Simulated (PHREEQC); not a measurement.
Dissolve 0.0076 mol CsOH and 0.024 mol Na2CO3 per kg of water at 5 °C. Closed to the air; pH follows from the charge balance.

Model: ion-association model, wateq4f.dat, run in PHREEQC.

Each row changes one thing in this solution. This is a speciation only: nothing precipitates in the calculation.

| case | pH | ionic strength (mol/kgw) | Na+ (mol/kgw) |
|---|---|---|---|
| as made | 12.52 | 0.0742 | 0.0454 |
| diluted 2-fold with water | 12.25 | 0.0380 | 0.0232 |
| Na2CO3 from 0.024 to 0.0216 mol/kgw | 12.52 | 0.0679 | 0.0410 |
| Na2CO3 from 0.024 to 0.048 mol/kgw | 12.50 | 0.136 | 0.0880 |
| CsOH replaced by CsI at the same molality | 11.62 | 0.0736 | 0.0454 |
| temperature from 5 to 70 °C | 10.66 | 0.0483 | 0.0329 |
| 0.00025 mol/kgw H2SO4 added | 12.49 | 0.0745 | 0.0454 |
| Na2CO3 replaced by NaF at the same molality | 12.54 | 0.0314 | 0.0238 |

Away from 25 °C the constants follow the database's enthalpies or fits; those with neither stay at their 25 °C values.
